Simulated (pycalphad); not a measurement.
All values are pycalphad results on the COST 507 light-alloy database (1999) (1 atm), not direct measurements. These are 1990s assessments: newer ones move some temperatures and phases. Not assessed as a whole: an extrapolation from subsystems, which can miss ternary compounds. Phase fractions are per mole of atoms. Diffusion is slow at the low end, where real alloys seldom reach equilibrium.

**Question.** Give the equilibrium state of Mg-4.34Si-0.39Mn-5.28Al (at.%) at 410 K.

**Answer.** hcp, fraction 0.793, with <0.01 Si, <0.01 Mn, 1.5 Al at.%; MG2SI, fraction 0.127, with 33.3 Si, no Mn, no Al at.%; ALMG_GAMMA, fraction 0.057, with no Si, no Mn, 41.4 Al at.%; ALMNSI_ALPHA, fraction 0.022, with 4.3 Si, 17.4 Mn, 78.3 Al at.%.

**Question.** Give the equilibrium state of Mg-4.34Si-0.39Mn-5.28Al (at.%) at 570 K.

**Answer.** 
```
T = 570.00 K, P = 101325 Pa, N = 1 mol of atoms
G = -24038 J/mol, H = 4210 J/mol, S = 49.56 J/(mol K)  (SER reference)
chemical potentials (J/mol): Mg -21342, Si -72549, Mn -79325, Al -26040
phase             fraction      x(Mg)      x(Si)      x(Mn)      x(Al)
HCP_A3              0.8549     0.9527   5.43e-09   7.65e-09     0.0473
MG2SI               0.1282     0.6667     0.3333       none       none
ALMNSI_BETA         0.0169       none     0.0385     0.2308     0.7308
```

Database names, with the compositions (at.%) that they take in these runs: MG2SI: Mg 67 Si 33; ALMNSI_BETA: Al 73 Mn 23 Si 4; ALMG_GAMMA: Mg 59 Al 41; ALMNSI_ALPHA: Al 78 Mn 17 Si 4. HCP_A3 is hcp. An entry "none" or "no" means that the model of the phase leaves that element out.
